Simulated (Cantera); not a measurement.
Input: 1 mol TiCl4, 10 mol NH3, 270 mol N2, equilibrated at 0.120 bar.

These are equilibrium values from Cantera (NASA tables, ideal gas, pure condensed phases), not measurements of a reactor. Candidate condensed phases: NH4Cl, Ti, TiCl2, TiCl3, TiCl4, TiN; 17 gas species. The tables' values for TiCl2 are old estimates; treat these amounts as uncertain. TiN: taken at fixed stoichiometry. Rates play no part. All values below are at 1948 K.

Base state: N2 0.941, H2 0.0444, HCl 0.0134, H 0.000687, Cl 0.000155, TiCl2 3.73e-5, TiCl3 3.20e-5 (mole fractions); condensed: TiN(s).

What changes in the equilibrium state with this change: TiCl4 replaced by Ti(NMe2)4?


| species | before | after |
|---|---|---|
| N2 | 0.941 | 0.909 |
| H2 | 0.0444 | 0.0865 |
| HCN | 0 | 0.00335 |
| HCl | 0.0134 | 0 |
| TiCl2 | 3.73e-5 | 0 |
| HNC | 0 | 0.000173 |
| Cl | 0.000155 | 0 |
| C2H2 (acetylene) | 0 | 4.66e-5 |
| TiCl3 | 3.20e-5 | 0 |
| H | 0.000687 | 0.000959 |
| TiN(s), mol | 0.980 | 0 |
| C(graphite), mol | 0 | 5.90 |
| TiC(s), mol | 0 | 1.000 |
The feed counts by its element totals alone. TiC: taken at fixed stoichiometry. Further candidate phases: C, C6H6, C7H8, C8H18, TiC.
